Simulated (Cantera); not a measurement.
Input (Python, Cantera) and output of one run.

```python
import numpy as np
import cantera as ct

gas_names = """
    AL ALN ALO ALO2 AL2 AL2O AL2O2 N NO NO2 NO3 N2 N2O O O2 O3
""".split()
cond_names = """
    AL(cr) AL(L) ALN(s) AL2O3(a) AL2O3(L)
""".split()


# ... load() reads the species with a 1 bar reference pressure and builds the phases ...
atoms = {
    'AlN': {'AL': 1, 'N': 1},
    'O2': {'O': 2},
}
top_T = {'ALN(s)': 2750}  # K; cautious upper limits of use, not melting points


# ... equilibrate(T, P, feed) seeds the gas with the atoms and calls Mixture.equilibrate('TP', solver="vcs", rtol=1e-11, max_steps=5000) ...
results = []
P = 25  # Pa
for T in [1425, 1475, 1525, 1575, 1625, 1675, 1725, 1775, 1825, 1875, 1925]:
    for m in [0.25, 0.34, 0.44, 0.53, 0.63, 0.73, 0.82, 0.92, 1, 1.1, 1.2, 1.3]:
        feed = {'AlN': 1, 'O2': m}  # mol
        mix = equilibrate(T, P, feed)
        results.append((T, P, feed, dict(zip(mix.species_names, mix.species_moles))))

for T, P, feed, n in results:
    print(f"{T:7g} {feed['O2']:10.4g}  " + (" + ".join(c for c in cond_names if n.get(c, 0) > 1e-12) or "gas only"))
```

It prints:

```
   1425       0.25  ALN(s) + AL2O3(a)
   1425       0.34  ALN(s) + AL2O3(a)
   1425       0.44  ALN(s) + AL2O3(a)
   1425       0.53  ALN(s) + AL2O3(a)
   1425       0.63  ALN(s) + AL2O3(a)
   1425       0.73  ALN(s) + AL2O3(a)
   1425       0.82  AL2O3(a)
   1425       0.92  AL2O3(a)
   1425          1  AL2O3(a)
   1425        1.1  AL2O3(a)
   1425        1.2  AL2O3(a)
   1425        1.3  AL2O3(a)
   1475       0.25  ALN(s) + AL2O3(a)
   1475       0.34  ALN(s) + AL2O3(a)
   1475       0.44  ALN(s) + AL2O3(a)
   1475       0.53  ALN(s) + AL2O3(a)
   1475       0.63  ALN(s) + AL2O3(a)
   1475       0.73  ALN(s) + AL2O3(a)
   1475       0.82  AL2O3(a)
   1475       0.92  AL2O3(a)
   1475          1  AL2O3(a)
   1475        1.1  AL2O3(a)
   1475        1.2  AL2O3(a)
   1475        1.3  AL2O3(a)
   1525       0.25  ALN(s) + AL2O3(a)
   1525       0.34  ALN(s) + AL2O3(a)
   1525       0.44  ALN(s) + AL2O3(a)
   1525       0.53  ALN(s) + AL2O3(a)
   1525       0.63  ALN(s) + AL2O3(a)
   1525       0.73  ALN(s) + AL2O3(a)
   1525       0.82  AL2O3(a)
   1525       0.92  AL2O3(a)
   1525          1  AL2O3(a)
   1525        1.1  AL2O3(a)
   1525        1.2  AL2O3(a)
   1525        1.3  AL2O3(a)
   1575       0.25  ALN(s) + AL2O3(a)
   1575       0.34  ALN(s) + AL2O3(a)
   1575       0.44  ALN(s) + AL2O3(a)
   1575       0.53  ALN(s) + AL2O3(a)
   1575       0.63  ALN(s) + AL2O3(a)
   1575       0.73  ALN(s) + AL2O3(a)
   1575       0.82  AL2O3(a)
   1575       0.92  AL2O3(a)
   1575          1  AL2O3(a)
   1575        1.1  AL2O3(a)
   1575        1.2  AL2O3(a)
   1575        1.3  AL2O3(a)
   1625       0.25  ALN(s) + AL2O3(a)
   1625       0.34  ALN(s) + AL2O3(a)
   1625       0.44  ALN(s) + AL2O3(a)
   1625       0.53  ALN(s) + AL2O3(a)
   1625       0.63  ALN(s) + AL2O3(a)
   1625       0.73  ALN(s) + AL2O3(a)
   1625       0.82  AL2O3(a)
   1625       0.92  AL2O3(a)
   1625          1  AL2O3(a)
   1625        1.1  AL2O3(a)
   1625        1.2  AL2O3(a)
   1625        1.3  AL2O3(a)
   1675       0.25  ALN(s) + AL2O3(a)
   1675       0.34  ALN(s) + AL2O3(a)
   1675       0.44  ALN(s) + AL2O3(a)
   1675       0.53  ALN(s) + AL2O3(a)
   1675       0.63  ALN(s) + AL2O3(a)
   1675       0.73  ALN(s) + AL2O3(a)
   1675       0.82  AL2O3(a)
   1675       0.92  AL2O3(a)
   1675          1  AL2O3(a)
   1675        1.1  AL2O3(a)
   1675        1.2  AL2O3(a)
   1675        1.3  AL2O3(a)
   1725       0.25  ALN(s) + AL2O3(a)
   1725       0.34  ALN(s) + AL2O3(a)
   1725       0.44  ALN(s) + AL2O3(a)
   1725       0.53  ALN(s) + AL2O3(a)
   1725       0.63  ALN(s) + AL2O3(a)
   1725       0.73  ALN(s) + AL2O3(a)
   1725       0.82  AL2O3(a)
   1725       0.92  AL2O3(a)
   1725          1  AL2O3(a)
   1725        1.1  AL2O3(a)
   1725        1.2  AL2O3(a)
   1725        1.3  AL2O3(a)
   1775       0.25  ALN(s) + AL2O3(a)
   1775       0.34  ALN(s) + AL2O3(a)
   1775       0.44  ALN(s) + AL2O3(a)
   1775       0.53  ALN(s) + AL2O3(a)
   1775       0.63  ALN(s) + AL2O3(a)
   1775       0.73  AL2O3(a)
   1775       0.82  AL2O3(a)
   1775       0.92  AL2O3(a)
   1775          1  AL2O3(a)
   1775        1.1  AL2O3(a)
   1775        1.2  AL2O3(a)
   1775        1.3  AL2O3(a)
   1825       0.25  ALN(s) + AL2O3(a)
   1825       0.34  ALN(s) + AL2O3(a)
   1825       0.44  ALN(s) + AL2O3(a)
   1825       0.53  ALN(s) + AL2O3(a)
   1825       0.63  AL2O3(a)
   1825       0.73  AL2O3(a)
   1825       0.82  AL2O3(a)
   1825       0.92  AL2O3(a)
   1825          1  AL2O3(a)
   1825        1.1  AL2O3(a)
   1825        1.2  AL2O3(a)
   1825        1.3  AL2O3(a)
   1875       0.25  AL2O3(a)
   1875       0.34  AL2O3(a)
   1875       0.44  AL2O3(a)
   1875       0.53  AL2O3(a)
   1875       0.63  AL2O3(a)
   1875       0.73  AL2O3(a)
   1875       0.82  AL2O3(a)
   1875       0.92  AL2O3(a)
   1875          1  AL2O3(a)
   1875        1.1  AL2O3(a)
   1875        1.2  AL2O3(a)
   1875        1.3  AL2O3(a)
   1925       0.25  AL2O3(a)
   1925       0.34  AL2O3(a)
   1925       0.44  AL2O3(a)
   1925       0.53  AL2O3(a)
   1925       0.63  AL2O3(a)
   1925       0.73  AL2O3(a)
   1925       0.82  AL2O3(a)
   1925       0.92  AL2O3(a)
   1925          1  AL2O3(a)
   1925        1.1  AL2O3(a)
   1925        1.2  AL2O3(a)
   1925        1.3  AL2O3(a)
```

Cantera equilibrium calculation (NASA polynomials, part measured and part estimated; ideal gas, pure solids and liquids). Mutual solubility and eutectic melting of coexisting phases are not modelled. Condensed phases not in the tables: aluminium oxynitride.
